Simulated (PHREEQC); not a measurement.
**Acid mine or pickling water (model solution)**

A made-up water analysis in mg/L, 15 °C, pH 2.89, pe 12.4:

| constituent | mg/L |
|---|---|
| Na | 96 |
| K | 146 |
| Ca | 167 |
| Mg | 70.8 |
| Cl | 40.4 |
| S(6) as SO4 | 1460 |
| Si as SiO2 | 3.62 |
| Al | 0.193 |
| F | 0.6 |
| Zn | 6.12 |

Na is adjusted to close the charge balance.
Valence states are taken as typed.

Equilibrium calculation in PHREEQC: ion-association model, phreeqc.dat.

Give the saturation index SI = log(IAP/K) of Fluorite (CaF2), SiO2(a) (SiO2), Chalcedony (SiO2), Gypsum (CaSO4:2H2O), Quartz (SiO2), before anything precipitates. Which could form?

Fluorite -2.44; SiO2(a) -1.42; Chalcedony -0.54; Gypsum -0.51; Quartz -0.08. All of them are undersaturated. (pH 2.89.)

SiF6-2 is the database's only silicon fluoride. Fluoro complexes past AlF4- and FeF3 are missing from the database.
